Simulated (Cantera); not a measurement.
A Cantera script and what it prints.

```python
import numpy as np
import cantera as ct

gas_names = """
    C CF CF2 CF3 CF4 C2 C2F2 C2F4 C3 C4 C5 F F2
""".split()
cond_names = """
    C(gr)
""".split()


# ... load() reads the species with a 1 bar reference pressure and builds the phases ...
atoms = {
    'C2F6': {'C': 2, 'F': 6},
    'F2': {'F': 2},
}
top_T = {'C(gr)': 4500}  # K; cautious upper limits of use, not melting points


# ... equilibrate(T, P, feed) seeds the gas with the atoms and calls Mixture.equilibrate('TP', solver="vcs", rtol=1e-11, max_steps=5000) ...
results = []
feed = {'C2F6': 1, 'F2': 0.046}  # mol
P = 1333.22  # Pa
for T in [2275, 2375, 2475, 2575, 2675, 2775, 2875, 2975, 3075, 3175]:
    mix = equilibrate(T, P, feed)
    results.append((T, P, feed, dict(zip(mix.species_names, mix.species_moles))))

top = {s: max(r[3][s] / sum(r[3][g] for g in gas_names) for r in results) for s in gas_names}
cols = sorted((s for s in top if top[s] > 0.001), key=lambda s: -top[s])[:8]
seen = [c for c in cond_names if any(r[3].get(c, 0) > 1e-12 for r in results)]
print("log10 of partial pressures in bar; condensed amounts in mol")
print(f"{'T/K':>10s}" + "".join(f"{s[:9]:>10s}" for s in cols + seen))
for T, P, feed, n in results:
    ng = sum(n[g] for g in gas_names)
    print(f"{T:10.4g}" + "".join(f"{np.log10(max(n[s] / ng * P / 1e5, 1e-99)):10.3f}" for s in cols)
          + "".join(f"{n.get(c, 0):10.4g}" for c in seen))
```

Output:

```
log10 of partial pressures in bar; condensed amounts in mol
       T/K         F       CF2       CF4        CF        C3       CF3         C        C2     C(gr)
      2275    -2.531    -2.258    -2.341    -4.350    -7.980    -3.585    -8.256    -9.033   0.08503
      2375    -2.309    -2.206    -2.723    -4.015    -7.324    -3.666    -7.608    -8.326         0
      2475    -2.181    -2.229    -3.295    -3.701    -6.474    -3.886    -6.930    -7.512   0.04636
      2575    -2.085    -2.337    -3.954    -3.474    -5.812    -4.198    -6.344    -6.841    0.3036
      2675    -2.022    -2.487    -4.664    -3.291    -5.201    -4.562    -5.803    -6.222     0.598
      2775    -1.983    -2.666    -5.400    -3.140    -4.635    -4.959    -5.301    -5.648    0.8284
      2875    -1.963    -2.865    -6.151    -3.017    -4.111    -5.377    -4.834    -5.115    0.9159
      2975    -1.959    -3.083    -6.912    -2.918    -3.623    -5.813    -4.399    -4.618    0.7415
      3075    -1.976    -3.328    -7.706    -2.848    -3.170    -6.283    -3.994    -4.156         0
      3175    -1.967    -3.640    -8.483    -2.889    -3.145    -6.781    -3.747    -3.989         0
```

Equilibrium computed with Cantera from the NASA thermochemical tables; the gas is ideal and each condensed phase is pure. The feed counts by its element totals alone. The tables' values for C2F4 are old estimates; treat these amounts as uncertain. Gases not in the tables: C2F6 and larger saturated fluorocarbons.
